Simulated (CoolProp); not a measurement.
A single-stage vapour-compression cycle with the fluid: evaporating at 205.15 K (dew point), condensing at 245.15 K (bubble point), superheat 10 K, subcooling 0 K, compressor efficiency 0.9, no pressure losses. The same conditions are run with several fluids, on thermodynamics alone (safety and materials aside).

Computed with CoolProp (reference Helmholtz-energy equation of state of each fluid (ethane: Bücker 2006; C3F8 (R218): Lemmon 2006; propane: Lemmon 2009; R22: Kamei 1995; R125: Lemmon 2005; R1234yf: Lemmon 2022)).

| fluid | cooling COP | pressure ratio | discharge temperature (K) | refrigerating effect (kJ/kg) | volumetric capacity (kJ/m³) |
|---|---|---|---|---|---|
| ethane | 3.69 | ___ | 287.8 | 367 | ___ |
| C3F8 (R218) | 3.73 | 7.79 | 251.6 | 84.1 | 171 |
| propane | 3.95 | 6.62 | ___ | ___ | 257 |
| R22 | 3.87 | 7.67 | 308.3 | ___ | ___ |
| R125 | 3.85 | 7.27 | 270.0 | ___ | 316 |
| R1234yf | ___ | 8.49 | 269.8 | 160 | 131 |

Task: What belongs in the gaps?

Result: 
- ethane, pressure ratio: 4.15
- ethane, volumetric capacity (kJ/m³): 1790
- propane, discharge temperature (K): 283.3
- propane, refrigerating effect (kJ/kg): 375
- R22, refrigerating effect (kJ/kg): 212
- R22, volumetric capacity (kJ/m³): 241
- R125, refrigerating effect (kJ/kg): 136
- R1234yf, cooling COP: 3.93
